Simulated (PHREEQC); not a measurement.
PHREEQC input (ion-association model, phreeqc.dat):

```
SOLUTION 1
  temp 65
  units mol/kgw
  pH 7 charge
  Cl 0.021
  N(-3) 1.821
END
```

Output:

```
Initial solution 1.

-----------------------------Solution composition------------------------------

	Elements           Molality       Moles

	Cl                2.100e-02   2.100e-02
	N(-3)             1.821e+00   1.821e+00

----------------------------Description of solution----------------------------

                                       pH  =  10.138      Charge balance
                                       pe  =   4.000
    Specific Conductance (µS/cm,  65°C)  = 6820
                        Density (g/cm³)  =   0.96875
                               Volume (L)  =   1.06510
                        Activity of water  =   0.969
                 Ionic strength (mol/kgw)  =   2.297e-02
                       Mass of water (kg)  =   1.000e+00
                 Total alkalinity (eq/kg)  =   1.800e+00
                       Temperature (°C)  =  65.00
                  Electrical balance (eq)  =  -6.433e-13
 Percent error, 100*(Cat-|An|)/(Cat+|An|)  =  -0.00
                               Iterations  =   9
                                  Total H  = 1.165004e+02
                                  Total O  = 5.550819e+01

----------------------------Distribution of species----------------------------

                                               Log       Log       Log    mole V
   Species          Molality    Activity  Molality  Activity     Gamma  cm³/mol

   OH-             1.971e-03   1.674e-03    -2.705    -2.776    -0.071     -3.89
   H+              8.301e-11   7.273e-11   -10.081   -10.138    -0.057      0.00
   H2O             5.551e+01   9.687e-01     1.744    -0.014     0.000     18.37
Cl            2.100e-02
   Cl-             2.100e-02   1.786e-02    -1.678    -1.748    -0.070     18.08
H(0)          5.244e-32
   H2              2.622e-32   2.636e-32   -31.581   -31.579     0.002     28.58
N(-3)         1.821e+00
   NH3             1.798e+00   1.808e+00     0.255     0.257     0.002     24.73
   NH4+            2.297e-02   1.936e-02    -1.639    -1.713    -0.074     18.32
O(0)          2.698e-18
   O2              1.349e-18   1.356e-18   -17.870   -17.868     0.002     32.59

------------------------------Saturation indices-------------------------------

  Phase               SI** log IAP   log K(338 K,   1 atm)

  H2(g)           -28.44    -31.58   -3.14  H2
  H2O(g)           -0.62     -0.01    0.61  H2O
  NH3(g)           -0.82      0.26    1.08  NH3
  O2(g)           -14.79    -17.87   -3.08  O2

**For a gas, SI = log10(fugacity). Fugacity = pressure * phi / 1 atm.
  For ideal gases, phi = 1.
```

No solid was allowed to form. Complexes and solids missing from the database can't appear. Away from 25 °C the constants follow the database's enthalpies or fits; those with neither stay at their 25 °C values. Rows of some solids may be left out of the saturation table. The pe isn't typed and stays at its default of 4, so the indices of metals, sulfur and redox gases mean little. Solids whose constants lack an enthalpy keep their 25 °C log K in the table.
